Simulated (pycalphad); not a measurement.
**Effect of Cu content in Mg-Cu-Si**

All values are pycalphad results on the COST 507 light-alloy database (1999) (1 atm), not direct measurements. These are 1990s assessments: newer ones move some temperatures and phases. Amounts are mole fractions of atoms.

### Question
One of these alloys has its liquidus at 1280 K, its solidus at 752 K, and holds MG2SI 0.58, HCP_A3 0.41, CUMG2 0.02 at 600 K. Which?
A) Mg-2.1Cu-19.3Si (at.%)
B) Mg-0.53Cu-19.3Si (at.%)
C) Mg-6.3Cu-19.3Si (at.%)
D) Mg-3.15Cu-19.3Si (at.%)

### Answer
B, Mg-0.53Cu-19.3Si (at.%). The others: Mg-2.1Cu-19.3Si (at.%), liquidus 1273, solidus 752; Mg-3.15Cu-19.3Si (at.%), liquidus 1269, solidus 752; Mg-6.3Cu-19.3Si (at.%), liquidus 1253, solidus 752

Database names, with the compositions (at.%) that they take in these runs: MG2SI: Mg 67 Si 33; CUMG2: Mg 67 Cu 33. HCP_A3 is hcp.
